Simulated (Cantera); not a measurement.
An adiabatic, constant-pressure homogeneous reactor starts with C₂H₄ : O₂ : N₂ = 1 : 4.76 : 17.9 (molar parts), equivalence ratio 0.63, at 1700 K and 1.88 atm.

Detailed kinetics in Cantera: GRI-Mech 3.0 (53 species, 325 reactions). GRI-Mech 3.0 was tuned for natural gas; its chemistry of ethylene as a main component is partial and can be far from experiment.

x: mole fraction; the columns are a selection and need not sum to one.

```
t (s)     T (K)  x C₂H₄    x O₂      x NO    x N₂O     x OH  x CH₂CO
--------  -----  ------  ------  --------  -------  -------  -------
9.00e-6    1843  0.0209   0.174   6.36e-8      ___  0.00247  0.00612
1.89e-5    2393  <1e-12  0.0816   4.81e-5      ___   0.0191   <1e-12
3.98e-5    2524  <1e-12  0.0782  0.000231      ___   0.0197   <1e-12
8.38e-5    2662  <1e-12  0.0774  0.000765      ___   0.0186   <1e-12
0.000176   2749  <1e-12  0.0760   0.00209  1.14e-6   0.0172   <1e-12
0.000371   2763  <1e-12  0.0746   0.00474  1.22e-6   0.0167   <1e-12
0.000781   2758  <1e-12  0.0725   0.00918  1.26e-6   0.0164   <1e-12
0.00164    2752  <1e-12  0.0700    0.0146  1.32e-6   0.0160   <1e-12
0.00346    2748  <1e-12  0.0684    0.0181  1.38e-6   0.0158   <1e-12
0.00727    2748  <1e-12  0.0681    0.0188  1.39e-6   0.0157   <1e-12
0.0153     2748  <1e-12  0.0681    0.0188  1.39e-6   0.0157   <1e-12
0.0322     2748  <1e-12  0.0681    0.0188  1.39e-6   0.0157   <1e-12
0.0678     2748  <1e-12  0.0681    0.0188  1.39e-6   0.0157   <1e-12
0.143      2748  <1e-12  0.0681    0.0188  1.39e-6   0.0157   <1e-12
0.300      2748  <1e-12  0.0681    0.0188  1.39e-6   0.0157   <1e-12
```

Q: Some entries are withheld; supply them.

A: 
- 9.00e-6, x N₂O: 2.74e-8
- 1.89e-5, x N₂O: 4.84e-7
- 3.98e-5, x N₂O: 5.78e-7
- 8.38e-5, x N₂O: 8.40e-7
